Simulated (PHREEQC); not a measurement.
PHREEQC input (ion-association model, phreeqc.dat):

```
SOLUTION 1
  temp 35
  units mol/kgw
  pH 7 charge
  N(5) 0.54
  Cu(2) 0.27
  Cl 0.22
  K 0.22
END
```

Output (species under 1e-10 mol/kgw left out):

```
Initial solution 1.

-----------------------------Solution composition------------------------------

	Elements           Molality       Moles

	Cl                2.200e-01   2.200e-01
	Cu(2)             2.700e-01   2.700e-01
	K                 2.200e-01   2.200e-01
	N(5)              5.400e-01   5.400e-01

----------------------------Description of solution----------------------------

                                       pH  =   3.995      Charge balance
                                       pe  =   4.000
    Specific Conductance (µS/cm,  35°C)  = 66407
                        Density (g/cm³)  =   1.04326
                               Volume (L)  =   1.02280
                        Activity of water  =   0.979
                 Ionic strength (mol/kgw)  =   9.521e-01
                       Mass of water (kg)  =   1.000e+00
                 Total alkalinity (eq/kg)  =   7.303e-14
                       Temperature (°C)  =  35.00
                  Electrical balance (eq)  =   1.336e-12
 Percent error, 100*(Cat-|An|)/(Cat+|An|)  =   0.00
                               Iterations  =   8
                                  Total H  = 1.110127e+02
                                  Total O  = 5.712635e+01

----------------------------Distribution of species----------------------------

                                               Log       Log       Log    mole V
   Species          Molality    Activity  Molality  Activity     Gamma  cm³/mol

   H+              1.366e-04   1.013e-04    -3.865    -3.995    -0.130      0.00
   OH-             3.500e-10   2.022e-10    -9.456    -9.694    -0.238     -1.83
   H2O             5.551e+01   9.794e-01     1.744    -0.009     0.000     18.12
Cl            2.200e-01
   Cl-             1.805e-01   1.094e-01    -0.743    -0.961    -0.217     19.16
   CuCl+           3.715e-02   2.231e-02    -1.430    -1.651    -0.221      0.26
   CuCl2           1.169e-03   1.456e-03    -2.932    -2.837     0.095     41.14
   CuCl3-          1.117e-06   6.710e-07    -5.952    -6.173    -0.221     (0)
   CuCl4-2         2.751e-09   4.604e-10    -8.561    -9.337    -0.776     (0)
Cu(2)         2.700e-01
   Cu+2            2.315e-01   4.717e-02    -0.635    -1.326    -0.691    -25.15
   CuCl+           3.715e-02   2.231e-02    -1.430    -1.651    -0.221      0.26
   CuCl2           1.169e-03   1.456e-03    -2.932    -2.837     0.095     41.14
   Cu2(OH)2+2      6.442e-05   2.380e-05    -4.191    -4.623    -0.432     (0)
   CuOH+           7.595e-06   4.562e-06    -5.119    -5.341    -0.221     (0)
   CuCl3-          1.117e-06   6.710e-07    -5.952    -6.173    -0.221     (0)
   Cu(OH)2         7.404e-08   9.219e-08    -7.131    -7.035     0.095     (0)
   CuCl4-2         2.751e-09   4.604e-10    -8.561    -9.337    -0.776     (0)
K             2.200e-01
   K+              2.200e-01   1.314e-01    -0.658    -0.881    -0.224     10.08
N(5)          5.400e-01
   NO3-            5.400e-01   2.984e-01    -0.268    -0.525    -0.258     31.25

------------------------------Saturation indices-------------------------------

  Phase               SI** log IAP   log K(308 K,   1 atm)

  H2(g)           -16.06    -19.18   -3.12  H2
  H2O(g)           -1.26     -0.01    1.26  H2O
  O2(g)           -47.96    -50.91   -2.96  O2
  Sylvite          -2.79     -1.84    0.95  KCl

**For a gas, SI = log10(fugacity). Fugacity = pressure * phi / 1 atm.
  For ideal gases, phi = 1.
```

Precipitation was switched off in this run. Caution: at this ionic strength the ion-association model is outside its range; a Pitzer model would be the better tool where its parameters exist. Rows of some solids may be left out of the saturation table. The pe isn't typed and stays at its default of 4, so the indices of metals, sulfur and redox gases mean little. The printed conductance leaves out ions that have no diffusion coefficient in the database. Solids whose constants lack an enthalpy keep their 25 °C log K in the table.
